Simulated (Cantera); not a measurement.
## Equilibrium for silicon etching in halogen gases: Si + HBr + H₂

A closed system holds: 1 mol Si, 7.9 mol HBr, 0.12 mol H₂, equilibrated at 1425 K.

Equilibrium computed with Cantera from the NASA thermochemical tables; the gas is ideal and each condensed phase is pure. Candidate condensed phases: Br₂, Si; 19 gas species. The tables' values for SiBr₃, SiBr are old estimates; treat these amounts as uncertain. Equilibrium is a limit: real reactors are often held back by kinetics, nucleation or transport.

```json
[
 {"P (Pa)": "1", "x HBr": "0.406", "x H₂": "0.243", "x Br": "0.241", "x SiBr₄": "1.29e-5", "x SiBr₂": "0.109", "x SiBr₃": "0.000238", "x SiHBr₃": "3.73e-7", "x H": "0.00106"},
 {"P (Pa)": "10", "x HBr": "0.570", "x H₂": "0.192", "x Br": "0.120", "x SiBr₄": "0.000339", "x SiBr₂": "0.116", "x SiBr₃": "0.00126", "x SiHBr₃": "5.56e-6", "x H": "0.000299"},
 {"P (Pa)": "100", "x HBr": "0.662", "x H₂": "0.168", "x Br": "0.0471", "x SiBr₄": "0.00509", "x SiBr₂": "0.113", "x SiBr₃": "0.00481", "x SiHBr₃": "6.29e-5", "x H": "8.85e-5"},
 {"P (Pa)": "1000", "x HBr": "0.667", "x H₂": "0.191", "x Br": "0.0141", "x SiBr₄": "0.0339", "x SiBr₂": "0.0837", "x SiBr₃": "0.0107", "x SiHBr₃": "0.000470", "x H": "2.98e-5"},
 {"P (Pa)": "10000", "x HBr": "0.610", "x H₂": "0.249", "x Br": "0.00357", "x SiBr₄": "0.0892", "x SiBr₂": "0.0344", "x SiBr₃": "0.0111", "x SiHBr₃": "0.00177", "x H": "1.08e-5"},
 {"P (Pa)": "100000", "x HBr": "0.571", "x H₂": "0.287", "x Br": "0.000984", "x SiBr₄": "0.126", "x SiBr₂": "0.00639", "x SiBr₃": "0.00570", "x SiHBr₃": "0.00307", "x H": "3.66e-6"}
]
```
x: gas mole fraction; nothing condenses.

From 0.00750 Torr to 750 Torr nothing is condensed. The main Si-bearing gas is SiBr₂ at 0.00750 Torr and SiBr₄ at 750 Torr.
